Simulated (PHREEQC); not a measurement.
PHREEQC input (ion-association model, wateq4f.dat):

```
SOLUTION_MASTER_SPECIES
  An  An-  0  An  62.0  # stands for a non-complexing anion
SOLUTION_SPECIES
  An- = An-
    -log_k 0
    -gamma 3.0 0
  SO4-2 + 10H+ + 8e- = H2S + 4H2O  # shut off: sulfate is not reduced
    -log_k -100
    -delta_h 0
    -analytic -100
PHASES
  Fix_H+
    H+ = H+
    -log_k 0
SOLUTION 1
  temp 25
  units mmol/kgw
  pH 7 charge
  S(6) 1.5
  Na 303
  Cl 12.238
  Cd 6.1
  Mn(2) 0.019
  An 300
END
SELECTED_OUTPUT 1
  -reset false
  -pH true
  -pe true
  -ionic_strength true
  -water true
  -totals Cd Cl Mn Na S Mn(2) Mn(3) Mn(6) Mn(7) S(-2)
    S(6)
  -molalities Hfo_wOH Hfo_wOH2+ Hfo_wO- Hfo_sOH Hfo_sOH2+ Hfo_sO- Hfo_sOCd+ Hfo_wOCd+ Hfo_sOMn+ Hfo_wOMn+
    Hfo_wSO4- Hfo_wOHSO4-2
  -saturation_indices Pyrochroite Cd(OH)2 CdOHCl Halite Mirabilite
USER_PUNCH 1
  -headings sigma psi
  10 PUNCH EDL("sigma", "Hfo"), EDL("psi", "Hfo")
PRINT
  -reset false
USE solution 1
SURFACE 1
  Hfo_wOH 0.00426966 600 1.9
  Hfo_sOH 0.000106742
EQUILIBRIUM_PHASES 1
  Fix_H+ -3 HAn 10
    -force_equality true
END
# ... the last block is repeated for the other 16 points of pH, with NaOH or the acid as the point needs
```

Selected output (columns that matter, 17 of 17 rows; pH added in front):

```
pH	mu	Cd	Cl	Mn	Na	S	m_Hfo_wOH	si_Pyrochroite	si_Cd(OH)2	si_CdOHCl	si_Halite	si_Mirabilite	sigma	psi
3	0.3212	0.0060999	0.012238	1.9e-05	0.30299	0.00046942	6.0387e-06	-14.483	-10.525	-5.5241	-4.376	-4.3687	0.19512	0.092363
3.5	0.32032	0.0060997	0.012238	1.9e-05	0.30299	0.00047082	1.8793e-05	-13.483	-9.525	-5.024	-4.3758	-4.36	0.19357	0.092042
4	0.32002	0.0060977	0.012238	1.8999e-05	0.30299	0.00048364	5.7214e-05	-12.483	-8.5252	-4.5241	-4.3758	-4.3459	0.19044	0.091272
4.5	0.31986	0.0060822	0.012238	1.899e-05	0.303	0.00052109	0.00016374	-11.483	-7.5265	-4.0252	-4.3756	-4.3127	0.18268	0.089272
5	0.31962	0.006029	0.012238	1.8961e-05	0.303	0.00060621	0.0004145	-10.484	-6.5308	-3.529	-4.3751	-4.2464	0.16702	0.084984
5.5	0.31939	0.0059779	0.012238	1.8924e-05	0.303	0.00075706	0.00088069	-9.4854	-5.5352	-3.0329	-4.3746	-4.1496	0.14373	0.077908
6	0.31891	0.0058295	0.012238	1.877e-05	0.303	0.00095781	0.0015184	-8.4895	-4.5473	-2.5436	-4.3733	-4.0466	0.11823	0.069003
6.5	0.31728	0.0052162	0.012238	1.8063e-05	0.303	0.0011231	0.0019636	-7.5061	-3.5974	-2.0885	-4.368	-3.9738	0.10141	0.062369
7	0.31669	0.0042975	0.012238	1.6768e-05	0.30473	0.0011766	0.0017243	-6.5386	-2.6837	-1.6673	-4.3579	-3.9449	0.10391	0.06346
7.5	0.31637	0.0036689	0.012237	1.5665e-05	0.30593	0.0012187	0.0010571	-5.5683	-1.7546	-1.233	-4.3511	-3.9237	0.1156	0.068175
8	0.31634	0.0033354	0.012237	1.4975e-05	0.3067	0.0013176	0.00048683	-4.5886	-0.7996	-0.7756	-4.3476	-3.8864	0.12508	0.071725
8.5	0.31641	0.003198	0.012237	1.4621e-05	0.30717	0.0014148	0.00018467	-3.6003	0.1734	-0.3023	-4.3468	-3.8536	0.13009	0.073513
9	0.31633	0.003159	0.012237	1.4362e-05	0.30753	0.0014684	6.4203e-05	-2.6111	1.1435	0.1653	-4.3487	-3.8357	0.13096	0.073825
9.5	0.31594	0.0031708	0.012237	1.3883e-05	0.30808	0.0014897	2.2519e-05	-1.6349	2.0753	0.5899	-4.3551	-3.826	0.1273	0.072557
10	0.31523	0.0032328	0.012237	1.2677e-05	0.3092	0.0014969	8.7936e-06	-0.7019	2.9069	0.909	-4.366	-3.8173	0.11646	0.068585
10.5	0.31483	0.0033598	0.012237	1.0018e-05	0.31111	0.0014992	4.2513e-06	0.118	3.5543	1.0496	-4.3701	-3.8077	0.095215	0.059844
11	0.31596	0.0035427	0.012237	6.0676e-06	0.31395	0.0014997	2.6971e-06	0.7168	3.9642	0.9729	-4.3528	-3.7991	0.064839	0.044675
```

Along this series the solution becomes supersaturated in solids that the run did not let form, among them Pyrochroite, Cd(OH)2, CdOHCl. Species that the database lacks are ignored. The oxide is taken as insoluble; below pH 4 it would dissolve.
